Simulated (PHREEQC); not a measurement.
Part of a PHREEQC output (ion-association model, wateq4f.dat) (species under 1e-09 mol/kgw left out):

```
Initial solution 1.

-----------------------------Solution composition------------------------------

	Elements           Molality       Moles

	Cl                6.300e-04   6.300e-04
	Mn(2)             5.700e-02   5.700e-02
	N(5)              3.800e-02   3.800e-02
	Na                6.300e-04   6.300e-04
	Ni                1.900e-02   1.900e-02
	S(6)              5.700e-02   5.700e-02

----------------------------Description of solution----------------------------

                                       pH  =   6.164      Charge balance
                                       pe  =   4.000
                        Activity of water  =   0.998
                 Ionic strength (mol/kgw)  =   1.791e-01
                       Mass of water (kg)  =   1.000e+00
                 Total alkalinity (eq/kg)  =   2.872e-17
                       Temperature (°C)  =  25.00
                  Electrical balance (eq)  =  -6.301e-15
 Percent error, 100*(Cat-|An|)/(Cat+|An|)  =  -0.00
                               Iterations  =   7
                                  Total H  = 1.110124e+02
                                  Total O  = 5.584822e+01

----------------------------Distribution of species----------------------------

                                               Log       Log       Log    mole V
   Species          Molality    Activity  Molality  Activity     Gamma  cm³/mol

   H+              8.553e-07   6.858e-07    -6.068    -6.164    -0.096      0.00
   OH-             2.034e-08   1.456e-08    -7.692    -7.837    -0.145     (0)
   H2O             5.551e+01   9.975e-01     1.744    -0.001     0.000     18.07
Cl            6.300e-04
   Cl-             5.950e-04   4.286e-04    -3.225    -3.368    -0.143     (0)
   MnCl+           2.939e-05   2.192e-05    -4.532    -4.659    -0.127     (0)
   NiCl+           5.584e-06   4.195e-06    -5.253    -5.377    -0.124     (0)
   NiCl2           6.263e-09   6.527e-09    -8.203    -8.185     0.018     (0)
   MnCl2           3.935e-09   4.101e-09    -8.405    -8.387     0.018     (0)
Mn(2)         5.700e-02
   Mn+2            3.712e-02   1.256e-02    -1.430    -1.901    -0.471     (0)
   MnSO4           1.982e-02   2.065e-02    -1.703    -1.685     0.018     (0)
   Mn(NO3)2        3.422e-05   3.566e-05    -4.466    -4.448     0.018     (0)
   MnCl+           2.939e-05   2.192e-05    -4.532    -4.659    -0.127     (0)
   MnOH+           6.293e-07   4.694e-07    -6.201    -6.328    -0.127     (0)
   MnCl2           3.935e-09   4.101e-09    -8.405    -8.387     0.018     (0)
N(5)          3.800e-02
   NO3-            3.793e-02   2.671e-02    -1.421    -1.573    -0.152     (0)
   Mn(NO3)2        3.422e-05   3.566e-05    -4.466    -4.448     0.018     (0)
Na            6.300e-04
   Na+             6.022e-04   4.513e-04    -3.220    -3.346    -0.125     (0)
   NaSO4-          2.779e-05   2.092e-05    -4.556    -4.679    -0.123     (0)
Ni            1.900e-02
   Ni+2            1.224e-02   3.897e-03    -1.912    -2.409    -0.497     (0)
   NiSO4           6.744e-03   7.028e-03    -2.171    -2.153     0.018     (0)
   Ni(SO4)2-2      1.097e-05   3.492e-06    -4.960    -5.457    -0.497     (0)
   NiCl+           5.584e-06   4.195e-06    -5.253    -5.377    -0.124     (0)
   NiOH+           1.041e-06   7.823e-07    -5.982    -6.107    -0.124     (0)
   NiCl2           6.263e-09   6.527e-09    -8.203    -8.185     0.018     (0)
S(6)          5.700e-02
   SO4-2           3.039e-02   9.251e-03    -1.517    -2.034    -0.517     (0)
   MnSO4           1.982e-02   2.065e-02    -1.703    -1.685     0.018     (0)
   NiSO4           6.744e-03   7.028e-03    -2.171    -2.153     0.018     (0)
   NaSO4-          2.779e-05   2.092e-05    -4.556    -4.679    -0.123     (0)
   Ni(SO4)2-2      1.097e-05   3.492e-06    -4.960    -5.457    -0.497     (0)
   HSO4-           8.374e-07   6.168e-07    -6.077    -6.210    -0.133     (0)

------------------------------Saturation indices-------------------------------

  Phase               SI** log IAP   log K(298 K,   1 atm)

  Birnessite      -12.85     30.75   43.60  MnO2
  Bunsenite        -2.53      9.92   12.45  NiO
  H2(g)           -20.33    -23.48   -3.15  H2
  H2O(g)           -1.51     -0.00    1.51  H2O
  Halite           -8.30     -6.71    1.58  NaCl
  Hausmannite      -9.43     51.60   61.03  Mn3O4
  Manganite        -4.75     20.59   25.34  MnOOH
  Mirabilite       -7.62     -8.74   -1.11  Na2SO4:10H2O
  MnCl2:4H2O      -11.35     -8.64    2.71  MnCl2:4H2O
  MnSO4            -6.60     -3.93    2.67  MnSO4
  Morenosite       -2.09     -4.45   -2.36  NiSO4:7H2O
  Ni(OH)2          -0.88      9.92   10.80  Ni(OH)2
  Ni4(OH)6SO4      -6.69     25.31   32.00  Ni4(OH)6SO4
  Nsutite         -11.81     30.75   42.56  MnO2
  O2(g)           -42.53    -45.43   -2.89  O2
  Pyrochroite      -4.78     10.42   15.20  Mn(OH)2
  Pyrolusite      -10.63     30.75   41.38  MnO2
  Retgersite       -2.41     -4.45   -2.04  NiSO4:6H2O
  Thenardite       -8.55     -8.72   -0.18  Na2SO4

**For a gas, SI = log10(fugacity). Fugacity = pressure * phi / 1 atm.
  For ideal gases, phi = 1.
```

### Question
What share of the Cl does its main species hold, and what mean charge does dissolved Cl carry?

### Answer
Cl- holds 94 % of the Cl; over all its species the charge per Cl is -0.89.

This is a speciation only: nothing precipitates in the calculation. Rows of some solids may be left out of the saturation table. The pe isn't typed and stays at its default of 4, so the indices of metals, sulfur and redox gases mean little.
